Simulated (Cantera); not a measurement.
Mixture: C₂H₄ : O₂ : N₂ = 1 : 4.84 : 18.2 (molar parts), at 1.30 bar, adiabatic and at constant pressure. Ignition delay is the time to a rise of 400 K.

Computed with Cantera and GRI-Mech 3.0 (53 species, 325 reactions). GRI-Mech 3.0 was tuned for natural gas; its chemistry of ethylene as a main component is partial and can be far from experiment. Where the delays flatten at high temperature, the 400 K rule measures the pace of heat release, not the induction time.

**Question.** What does this change do: pressure from 1.30 bar to 5.00 bar?

**Answer.** 
```json
[
 {"quantity": "delay at 1275 K", "before": "0.123 ms", "after": "0.121 ms"},
 {"quantity": "delay at 1425 K", "before": "43.1 µs", "after": "16.3 µs"},
 {"quantity": "delay at 1575 K", "before": "22.7 µs", "after": "6.98 µs"},
 {"quantity": "delay at 1725 K", "before": "13.9 µs", "after": "3.99 µs"},
 {"quantity": "apparent activation energy between 1650 and 1800 K", "before": "72 kJ/mol", "after": "80 kJ/mol"}
]
```
